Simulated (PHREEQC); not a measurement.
PHREEQC input (ion-association model, phreeqc.dat):

```
SOLUTION 1
  temp 20
  units mol/kgw
  pH 7 charge
  S(6) 0.17
END
```

Output (species under 1e-10 mol/kgw left out):

```
Initial solution 1.

-----------------------------Solution composition------------------------------

	Elements           Molality       Moles

	S(6)              1.700e-01   1.700e-01

----------------------------Description of solution----------------------------

                                       pH  =   0.805      Charge balance
                                       pe  =   4.000
    Specific Conductance (µS/cm,  20°C)  = 55250
                        Density (g/cm³)  =   1.00864
                               Volume (L)  =   1.00797
                        Activity of water  =   0.994
                 Ionic strength (mol/kgw)  =   2.248e-01
                       Mass of water (kg)  =   1.000e+00
                 Total alkalinity (eq/kg)  =  -3.400e-01
                       Temperature (°C)  =  20.00
                  Electrical balance (eq)  =  -7.450e-14
 Percent error, 100*(Cat-|An|)/(Cat+|An|)  =  -0.00
                               Iterations  =   9
                                  Total H  = 1.113524e+02
                                  Total O  = 5.618622e+01

----------------------------Distribution of species----------------------------

                                               Log       Log       Log    mole V
   Species          Molality    Activity  Molality  Activity     Gamma  cm³/mol

   H+              1.974e-01   1.568e-01    -0.705    -0.805    -0.100      0.00
   H2O             5.551e+01   9.938e-01     1.744    -0.003     0.000     18.05
S(6)          1.700e-01
   HSO4-           1.426e-01   1.061e-01    -0.846    -0.974    -0.129     40.29
   SO4-2           2.739e-02   7.742e-03    -1.562    -2.111    -0.549     15.39

------------------------------Saturation indices-------------------------------

  Phase               SI** log IAP   log K(293 K,   1 atm)

  H2(g)            -9.65    -12.74   -3.09  H2
  H2O(g)           -1.64     -0.00    1.63  H2O
  O2(g)           -65.70    -68.55   -2.85  O2

**For a gas, SI = log10(fugacity). Fugacity = pressure * phi / 1 atm.
  For ideal gases, phi = 1.
```

This is a speciation only: nothing precipitates in the calculation. Rows of some solids may be left out of the saturation table. The pe isn't typed and stays at its default of 4, so the indices of metals, sulfur and redox gases mean little.
